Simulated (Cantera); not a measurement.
Charge: 1 mol CCl₄, 0.16 mol Si, 0.13 mol H₂, held at 1375 K and 25000 Pa.

Method: chemical equilibrium by Gibbs-energy minimisation in Cantera with the NASA 1993 tables (ideal gas, pure condensed phases). Candidate condensed phases: C, C₆H₆, C₇H₈, C₈H₁₈, Si, SiC; 109 gas species. The numbers say what is thermodynamically allowed, not how fast it happens.

Base state: Cl₂ 0.751, HCl 0.129, SiCl₄ 0.0796, Cl 0.0405, CCl₄ 5.37e-5 (mole fractions); condensed: C(graphite).

**Question.** What changes in the equilibrium state with this change: H₂ from 0.13 to 5.6 mol?

**Answer.** 
```json
[
 {"species": "H₂", "before": "<1e-9", "after": "0.522"},
 {"species": "HCl", "before": "0.129", "after": "0.456"},
 {"species": "SiCl₄", "before": "0.0796", "after": "0.0172"},
 {"species": "Cl₂", "before": "0.751", "after": "5.88e-9"},
 {"species": "Cl", "before": "0.0405", "after": "3.58e-6"},
 {"species": "SiHCl₃", "before": "<1e-9", "after": "0.00125"},
 {"species": "SiCl₂", "before": "<1e-9", "after": "0.00104"},
 {"species": "CH₄", "before": "<1e-9", "after": "0.000339"},
 {"species": "CCl₄", "before": "5.37e-5", "after": "<1e-9"},
 {"species": "C(graphite), mol", "before": "1.000", "after": "0.997"}
]
```
The tables' values for SiCl₃ are old estimates; treat these amounts as uncertain.

**Question.** What changes in the equilibrium state with this change: CCl₄ replaced by CHF₃?

**Answer.** 
```
species            before   after
----------------  -------  ------
HF                      0   0.743
CF₄                     0   0.162
SiF₄                    0  0.0944
Cl₂                 0.751       0
HCl                 0.129       0
SiCl₄              0.0796       0
Cl                 0.0405       0
CCl₄              5.37e-5       0
C(graphite), mol    1.000   0.725
```
Gases not in the tables: C₂F₆ and larger saturated fluorocarbons.

**Question.** What changes in the equilibrium state with this change: temperature from 1375 K to 1273 K?

**Answer.** 
```tsv
species	before	after
Cl₂	0.751	0.771
HCl	0.129	0.131
SiCl₄	0.0796	0.0805
Cl	0.0405	0.0170
CCl₄	5.37e-5	0.000104
C(graphite), mol	1.000	1.000
```
Gases not in the tables: chlorinated aromatics.
